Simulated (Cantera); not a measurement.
Feed: 1 mol Si, 0.096 mol O2, 18 mol N2, a varied amount of N2O, at 0.338 Torr.

Equilibrium computed with Cantera from the NASA thermochemical tables; the gas is ideal and each condensed phase is pure. Candidate condensed phases: Si, SiO2, Si2N2O, Si3N4; 16 gas species. Mutual solubility and eutectic melting of coexisting phases are not modelled. The tables hold silica as quartz up to 1696 K and as liquid above; real silica turns to tridymite and cristobalite and melts near 1996 K. Equilibrium is a limit: real reactors are often held back by kinetics, nucleation or transport.

Stable condensed phases, one row left out:

```
T in °C \ n(N2O) in mol
         0.35 0.51 0.67 0.83 0.99  1.1  1.3  1.5  1.6  1.8
   1777     A    A    A    A    A    A    A    A    A    A
   1577     B    B    A    C    C    C    C    C    C    C
   1477     B    B    B    C    C    C    C    C    C    C
   1377     B    B    B    C    C    C    C    C    C    C
   1277     D    D    D    C    C    C    C    C    C    C
   1177     D    E    E    E    E    E    E    C    C    C
   1077     E    E    E    E    E    E    E    E    E    C
    977     E    E    E    E    E    E    E    E    E    E
    877     E    E    E    E    E    E    E    E    E    E
    777     E    E    E    E    E    E    E    E    E    E
```

A: gas only; B: Si; C: SiO2; D: Si2N2O; E: SiO2 + Si2N2O.

Problem. Give the row for 1677 °C.

Solution. 0.35: gas only; 0.51: gas only; 0.67: gas only; 0.83: SiO2; 0.99: SiO2; 1.1: SiO2; 1.3: SiO2; 1.5: SiO2; 1.6: SiO2; 1.8: SiO2.
